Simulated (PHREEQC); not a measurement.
Part of a PHREEQC output (ion-association model, wateq4f.dat) (species under 1e-09 mol/kgw left out):

```
Initial solution 1.

-----------------------------Solution composition------------------------------

	Elements           Molality       Moles

	Cl                3.200e-02   3.200e-02
	Zn                1.600e-02   1.600e-02

----------------------------Description of solution----------------------------

                                       pH  =   5.470      Charge balance
                                       pe  =   4.000
                        Activity of water  =   0.999
                 Ionic strength (mol/kgw)  =   4.693e-02
                       Mass of water (kg)  =   1.000e+00
                 Total alkalinity (eq/kg)  =   1.379e-13
                       Temperature (°C)  =  20.00
                  Electrical balance (eq)  =   6.557e-12
 Percent error, 100*(Cat-|An|)/(Cat+|An|)  =   0.00
                               Iterations  =   6
                                  Total H  = 1.110124e+02
                                  Total O  = 5.550622e+01

----------------------------Distribution of species----------------------------

                                               Log       Log       Log    mole V
   Species          Molality    Activity  Molality  Activity     Gamma  cm³/mol

   H+              3.948e-06   3.385e-06    -5.404    -5.470    -0.067      0.00
   OH-             2.453e-09   2.004e-09    -8.610    -8.698    -0.088     (0)
   H2O             5.551e+01   9.992e-01     1.744    -0.000     0.000     18.05
Cl            3.200e-02
   Cl-             3.146e-02   2.575e-02    -1.502    -1.589    -0.087     (0)
   ZnCl+           5.138e-04   4.222e-04    -3.289    -3.375    -0.085     (0)
   ZnCl2           1.103e-05   1.115e-05    -4.957    -4.953     0.005     (0)
   ZnOHCl          1.898e-06   1.919e-06    -5.722    -5.717     0.005     (0)
   ZnCl3-          3.803e-07   3.125e-07    -6.420    -6.505    -0.085     (0)
   ZnCl4-2         8.156e-09   3.873e-09    -8.089    -8.412    -0.323     (0)
Zn            1.600e-02
   Zn+2            1.547e-02   7.624e-03    -1.810    -2.118    -0.307     (0)
   ZnCl+           5.138e-04   4.222e-04    -3.289    -3.375    -0.085     (0)
   ZnCl2           1.103e-05   1.115e-05    -4.957    -4.953     0.005     (0)
   ZnOH+           2.031e-06   1.678e-06    -5.692    -5.775    -0.083     (0)
   ZnOHCl          1.898e-06   1.919e-06    -5.722    -5.717     0.005     (0)
   ZnCl3-          3.803e-07   3.125e-07    -6.420    -6.505    -0.085     (0)
   Zn(OH)2         8.274e-09   8.364e-09    -8.082    -8.078     0.005     (0)
   ZnCl4-2         8.156e-09   3.873e-09    -8.089    -8.412    -0.323     (0)

------------------------------Saturation indices-------------------------------

  Phase               SI** log IAP   log K(293 K,   1 atm)

  H2(g)           -18.94    -22.07   -3.13  H2
  H2O(g)           -1.64     -0.00    1.64  H2O
  O2(g)           -47.03    -49.88   -2.85  O2
  Zincite(c)       -2.59      8.82   11.41  ZnO
  Zn(OH)2-a        -3.63      8.82   12.45  Zn(OH)2
  Zn(OH)2-b        -2.93      8.82   11.75  Zn(OH)2
  Zn(OH)2-c        -3.38      8.82   12.20  Zn(OH)2
  Zn(OH)2-e        -2.68      8.82   11.50  Zn(OH)2
  Zn(OH)2-g        -2.89      8.82   11.71  Zn(OH)2
  Zn2(OH)3Cl       -4.61     10.59   15.20  Zn2(OH)3Cl
  Zn5(OH)8Cl2      -8.51     29.99   38.50  Zn5(OH)8Cl2
  ZnCl2           -12.54     -5.30    7.25  ZnCl2
  ZnMetal         -36.33    -10.12   26.22  Zn
  ZnO(a)           -2.49      8.82   11.31  ZnO

**For a gas, SI = log10(fugacity). Fugacity = pressure * phi / 1 atm.
  For ideal gases, phi = 1.
```

Problem. What share of the Cl does its main species hold, and what mean charge does dissolved Cl carry?

Solution. Cl- holds 98 % of the Cl; over all its species the charge per Cl is -0.97.

Precipitation was switched off in this run. Rows of some solids may be left out of the saturation table. The pe isn't typed and stays at its default of 4, so the indices of metals, sulfur and redox gases mean little.
